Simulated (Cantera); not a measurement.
An adiabatic, constant-volume homogeneous reactor starts with C₂H₄ : O₂ : N₂ = 1 : 1.5 : 5.64 (molar parts), equivalence ratio 2.0, at 1750 K and 6.51 atm.

Model: GRI-Mech 3.0 (53 species, 325 reactions), integrated in Cantera. GRI-Mech 3.0 was tuned for natural gas; its chemistry of ethylene as a main component is partial and can be far from experiment. Above 3000 K some thermodynamic fits are extrapolated.

Q: Predict: time of steepest temperature rise; temperature at 1.00 s; equilibrium temperature; x(O₂) at 1.00 s; x(OH) at 1.00 s; x(NO) at 1.00 s.

A: 
- time of steepest temperature rise = 2.12 µs
- temperature at 1.00 s = 3281 K
- equilibrium temperature = 3281 K
- x(O₂) at 1.00 s = 0.000339 (gas-phase equilibrium 0.000339)
- x(OH) at 1.00 s = 0.00808 (gas-phase equilibrium 0.00808)
- x(NO) at 1.00 s = 0.00224 (gas-phase equilibrium 0.00224)
